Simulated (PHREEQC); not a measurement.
2.1 mol of Quartz (SiO2) reacts with 1 kg of water at 25 °C by the database's rate law, with 0.97 m² per mol, salt factor 1. Oxygen is held at 0.21 atm. CO2 from the air is kept out. No other solid was allowed to form.

Base run: PHREEQC, ion-association model, phreeqc.dat. Each further column changes one thing. The table gives dissolved Si (mol/kgw).

| time (s) | base | surface area ten times larger | temperature from 25 to 40 °C |
|---|---|---|---|
| 400000 | 1.66e-8 | 1.65e-7 | 9.42e-8 |
| 1000000 | 4.14e-8 | 4.13e-7 | 2.35e-7 |
| 4000000 | 1.65e-7 | 1.64e-6 | 9.39e-7 |
| 1.59e7 | 6.56e-7 | 6.37e-6 | 3.70e-6 |
| 4.00e7 | 1.64e-6 | 1.53e-5 | 9.16e-6 |
| 1.00e8 | 4.06e-6 | 3.42e-5 | 2.20e-5 |
| 4.00e8 | 1.53e-5 | 8.32e-5 | 7.23e-5 |

 Constants without temperature data keep their 25 °C values here.
